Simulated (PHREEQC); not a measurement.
Predominance of Fe at 25 °C: total Fe 9e-07 mol/kgw, P 0.0018, in an inert sodium salt; pH is set by adding NaOH or an inert acid, and the ionic strength runs from 0.015 to 0.16 mol/kgw over the map. No CO2 enters from the air. The second axis is pe, inside the stability field of water, with full redox equilibrium. Solids allowed: Goethite, Vivianite, Strengite, Magnetite. Others were left out.  Each point names the form that holds most of the Fe.

All values are PHREEQC results (ion-association model, wateq4f.dat), not measurements.

Task: Which form predominates at each of these points? (1) pH 1, pe 4 (Eh 0.24 V); (2) pH 1, pe 15 (Eh 0.89 V); (3) pH 6, pe 9 (Eh 0.53 V); (4) pH 4, pe -1 (Eh -0.06 V); (5) pH 7, pe 9 (Eh 0.53 V); (6) pH 10, pe -7 (Eh -0.41 V); (7) pH 13, pe -8 (Eh -0.47 V).

Result: (1) Fe+2; (2) FeH2PO4+2; (3) Goethite (solid); (4) Fe+2; (5) Goethite (solid); (6) Magnetite (solid); (7) Magnetite (solid).

Phases and species missing from the database can't appear, and slow reactions may keep a real system off this map. H3PO4, which wateq4f.dat lacks, is added to it with the constant of phreeqc.dat. Solid Fe(OH)2 and iron metal are not in the database.
